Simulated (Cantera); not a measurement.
An isothermal, constant-pressure homogeneous reactor starts with C₂H₆ : O₂ : N₂ = 0.026 : 0.0079 : 1 (molar parts), equivalence ratio 12, at 1425 K and 10.0 bar. Integrator tolerance rtol = 1e-08.

Computed with Cantera and GRI-Mech 3.0 (53 species, 325 reactions). GRI-Mech 3.0 stops at C3 and has no aromatics, soot or wall deposition, so with more carbon than oxygen in the feed, carbon stays in small species such as C2H2 where larger ones or solid carbon would form.

Q: What does this change do: C2H6 0.026 to 0.012 parts?

A: 
```csv
quantity,before,after
x(C₂H₆) at 8.00 s,1.03e-5 (gas-phase equilibrium 3.71e-6),1.49e-6 (gas-phase equilibrium 1.45e-7)
x(O₂) at 8.00 s,<1e-12 (gas-phase equilibrium <1e-12),<1e-12 (gas-phase equilibrium <1e-12)
x(NO) at 8.00 s,1.44e-12 (gas-phase equilibrium <1e-12),7.25e-12 (gas-phase equilibrium <1e-12)
x(HO₂) at 8.00 s,<1e-12 (gas-phase equilibrium <1e-12),<1e-12 (gas-phase equilibrium <1e-12)
x(CH₂) at 8.00 s,3.73e-11 (gas-phase equilibrium 1.33e-11),2.54e-11 (gas-phase equilibrium 3.21e-12)
x(CH₂CO) at 8.00 s,2.97e-7 (gas-phase equilibrium 2.72e-8),2.02e-7 (gas-phase equilibrium 6.80e-9)
x(CH₄) at 8.00 s,0.0112 (gas-phase equilibrium 0.00799),0.00327 (gas-phase equilibrium 0.00129)
```
